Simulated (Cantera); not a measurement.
What does this Cantera script print?

```python
import numpy as np
import cantera as ct

gas = ct.Solution("gri30.yaml")
gas.TPX = 1475, 110000, {'C2H4': 0.015, 'O2': 0.007, 'N2': 5.5}
reactor = ct.IdealGasConstPressureReactor(gas, energy="off", clone=False)
net = ct.ReactorNet([reactor])
net.rtol, net.atol = 1e-08, 1e-18
show = ['C2H4', 'O2', 'HCN', 'CO', 'N2O', 'CH4', 'H']
times = np.geomspace(5e-05, 1, 15)

steps = ct.SolutionArray(gas, extra=["t"])
rows = []
print(f"{'t/s':>10s}{'T/K':>9s}{'P/Pa':>11s}" + "".join(f"{s:>11s}" for s in show))
for t in times:
    while net.time < t:
        t_next = net.step()
        steps.append(gas.state, t=t_next)
    rows.append([np.interp(t, steps.t, y) for y in (steps.T, steps.P, *steps(*show).X.T)])
    print(f"{t:10.3e}{rows[-1][0]:9.1f}{rows[-1][1]:11.4g}" + "".join(f"{x:11.3e}" for x in rows[-1][2:]))
rate = np.gradient(steps.T, steps.t)
print("integrator steps:", len(steps.t))
if steps.T.max() > steps.T[0] + 200:
    print(f"time of steepest temperature rise: {steps.t[rate.argmax()]:.4e} s")
gas.TPX = 1475, 110000, {'C2H4': 0.015, 'O2': 0.007, 'N2': 5.5}
gas.equilibrate("TP")
print(f"equilibrium (TP): T = {gas.T:.1f} K  " + "  ".join(f"{s} {gas[s].X[0]:.3e}" for s in show))
```

It prints:

```
       t/s      T/K       P/Pa       C2H4         O2        HCN         CO        N2O        CH4          H
 5.000e-05   1475.0    1.1e+05  2.715e-03  1.268e-03  9.781e-17  4.912e-10  1.433e-14  3.038e-12  2.843e-09
 1.014e-04   1475.0    1.1e+05  2.715e-03  1.268e-03  5.636e-16  2.455e-09  4.207e-14  3.038e-11  7.712e-09
 2.058e-04   1475.0    1.1e+05  2.712e-03  1.268e-03  5.045e-15  1.591e-08  1.935e-13  3.573e-10  3.036e-08
 4.175e-04   1475.0    1.1e+05  2.707e-03  1.267e-03  1.876e-13  2.085e-07  2.250e-12  7.122e-09  2.993e-07
 8.469e-04   1475.0    1.1e+05  2.556e-03  1.241e-03  3.908e-09  1.937e-05  1.530e-10  1.349e-06  2.032e-05
 1.718e-03   1475.0    1.1e+05  6.888e-04  5.971e-04  4.609e-06  8.022e-04  1.899e-09  8.401e-05  6.556e-05
 3.486e-03   1475.0    1.1e+05  1.507e-04  2.651e-04  8.791e-06  1.191e-03  3.168e-09  1.080e-04  3.163e-05
 7.071e-03   1475.0    1.1e+05  4.676e-05  1.459e-04  1.005e-05  1.312e-03  3.717e-09  1.174e-04  1.452e-05
 1.435e-02   1475.0    1.1e+05  1.857e-05  8.521e-05  1.047e-05  1.371e-03  3.345e-09  1.266e-04  7.721e-06
 2.910e-02   1475.0    1.1e+05  8.749e-06  4.840e-05  1.064e-05  1.407e-03  2.342e-09  1.356e-04  4.427e-06
 5.904e-02   1475.0    1.1e+05  4.800e-06  2.570e-05  1.072e-05  1.428e-03  1.198e-09  1.435e-04  2.600e-06
 1.198e-01   1475.0    1.1e+05  3.058e-06  1.241e-05  1.076e-05  1.441e-03  4.279e-10  1.494e-04  1.553e-06
 2.430e-01   1475.0    1.1e+05  2.324e-06  5.132e-06  1.078e-05  1.447e-03  1.384e-10  1.533e-04  9.948e-07
 4.929e-01   1475.0    1.1e+05  2.071e-06  1.516e-06  1.079e-05  1.450e-03  6.669e-11  1.553e-04  7.468e-07
 1.000e+00   1475.0    1.1e+05  2.009e-06  1.987e-07  1.080e-05  1.449e-03  4.721e-11  1.556e-04  6.676e-07
integrator steps: 1438
equilibrium (TP): T = 1475.0 K  C2H4 5.425e-08  O2 4.133e-26  HCN 2.816e-03  CO 2.525e-03  N2O 3.926e-20  CH4 1.789e-06  H 7.840e-07
```

Computed with Cantera and GRI-Mech 3.0 (53 species, 325 reactions). GRI-Mech 3.0 was tuned for natural gas; its chemistry of ethylene as a main component is partial and can be far from experiment. GRI-Mech 3.0 stops at C3 and has no aromatics, soot or wall deposition, so with more carbon than oxygen in the feed, carbon stays in small species such as C2H2 where larger ones or solid carbon would form.
